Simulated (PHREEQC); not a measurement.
Part of a PHREEQC output (ion-association model, phreeqc.dat) (species under 1e-09 mol/kgw left out):

```
Initial solution 1.

-----------------------------Solution composition------------------------------

	Elements           Molality       Moles

	Cl                4.620e-02   4.620e-02
	Na                3.240e-04   3.240e-04
	S(6)              1.620e-04   1.620e-04
	Zn                4.600e-03   4.600e-03

----------------------------Description of solution----------------------------

                                       pH  =   1.502      Charge balance
                                       pe  =   4.000
    Specific Conductance (µS/cm,  25°C)  = 14648
                        Density (g/cm³)  =   0.99831
                               Volume (L)  =   1.00370
                        Activity of water  =   0.999
                 Ionic strength (mol/kgw)  =   5.053e-02
                       Mass of water (kg)  =   1.000e+00
                 Total alkalinity (eq/kg)  =  -3.700e-02
                       Temperature (°C)  =  25.00
                  Electrical balance (eq)  =   4.505e-18
 Percent error, 100*(Cat-|An|)/(Cat+|An|)  =   0.00
                               Iterations  =   9
                                  Total H  = 1.110494e+02
                                  Total O  = 5.550686e+01

----------------------------Distribution of species----------------------------

                                               Log       Log       Log    mole V
   Species          Molality    Activity  Molality  Activity     Gamma  cm³/mol

   H+              3.691e-02   3.149e-02    -1.433    -1.502    -0.069      0.00
   H2O             5.551e+01   9.985e-01     1.744    -0.001     0.000     18.07
Cl            4.620e-02
   Cl-             4.594e-02   3.738e-02    -1.338    -1.427    -0.090     18.25
   ZnCl+           2.471e-04   2.016e-04    -3.607    -3.696    -0.089    -13.95
   ZnCl2           7.798e-06   7.889e-06    -5.108    -5.103     0.005    102.03
   ZnCl3-          4.056e-07   3.309e-07    -6.392    -6.480    -0.089     16.78
   ZnCl4-2         1.340e-08   6.198e-09    -7.873    -8.208    -0.335    146.05
Na            3.240e-04
   Na+             3.240e-04   2.670e-04    -3.490    -3.573    -0.084     -1.21
   NaSO4-          4.110e-08   3.403e-08    -7.386    -7.468    -0.082     15.46
S(6)          1.620e-04
   HSO4-           9.489e-05   7.787e-05    -4.023    -4.109    -0.086     40.45
   SO4-2           5.525e-05   2.543e-05    -4.258    -4.595    -0.337     15.24
   ZnSO4           1.181e-05   1.195e-05    -4.928    -4.923     0.005     21.71
   NaSO4-          4.110e-08   3.403e-08    -7.386    -7.468    -0.082     15.46
   Zn(SO4)2-2      5.446e-09   2.469e-09    -8.264    -8.607    -0.343    -12.04
Zn            4.600e-03
   Zn+2            4.333e-03   2.004e-03    -2.363    -2.698    -0.335    -24.85
   ZnCl+           2.471e-04   2.016e-04    -3.607    -3.696    -0.089    -13.95
   ZnSO4           1.181e-05   1.195e-05    -4.928    -4.923     0.005     21.71
   ZnCl2           7.798e-06   7.889e-06    -5.108    -5.103     0.005    102.03
   ZnCl3-          4.056e-07   3.309e-07    -6.392    -6.480    -0.089     16.78
   ZnCl4-2         1.340e-08   6.198e-09    -7.873    -8.208    -0.335    146.05
   Zn(SO4)2-2      5.446e-09   2.469e-09    -8.264    -8.607    -0.343    -12.04

------------------------------Saturation indices-------------------------------

  Phase               SI** log IAP   log K(298 K,   1 atm)

  H2(g)           -11.05    -14.15   -3.10  H2
  H2O(g)           -1.50     -0.00    1.50  H2O
  Halite           -6.57     -5.00    1.57  NaCl
  O2(g)           -61.18    -64.07   -2.89  O2
  Zn(OH)2(e)      -11.20      0.30   11.50  Zn(OH)2

**For a gas, SI = log10(fugacity). Fugacity = pressure * phi / 1 atm.
  For ideal gases, phi = 1.
```

Problem. What share of the Zn does its main species hold, and what mean charge does dissolved Zn carry?

Solution. Zn+2 holds 94 % of the Zn; over all its species the charge per Zn is 1.94.

Precipitation was switched off in this run. Complexes and solids missing from the database can't appear. Rows of some solids may be left out of the saturation table. The pe isn't typed and stays at its default of 4, so the indices of metals, sulfur and redox gases mean little.
